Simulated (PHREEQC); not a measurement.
Predominance of Fe at 25 °C: total Fe 4e-05 mol/kgw, C(4) 0.00035, in an inert sodium salt; pH is set by adding NaOH or an inert acid, and the ionic strength runs from 0.10 to 0.63 mol/kgw over the map. No CO2 enters from the air. The second axis is log10 of total S(6) in mol/kgw; Fe is present as Fe(3), under 0.21 atm of O2. The run lets Goethite, Jarosite-Na precipitate or redissolve, and no other solid.  Each point names the form that holds most of the Fe.

Model: ion-association model, wateq4f.dat, run in PHREEQC.

Problem. At log total S(6) = -3.9, how does the predominant form change with pH (grid from 1 to 9, step 0.5)?

Solution. Fe+3 at pH 1 to 1.5; Goethite (solid) at pH 2 to 9.

Problem. At log total S(6) = -1.4, how does the predominant form change with pH (grid from 1 to 9, step 0.5)?

Solution. FeSO4+ at pH 1 to 1.5; Goethite (solid) at pH 2 to 9.

Phases and species missing from the database can't appear, and slow reactions may keep a real system off this map.
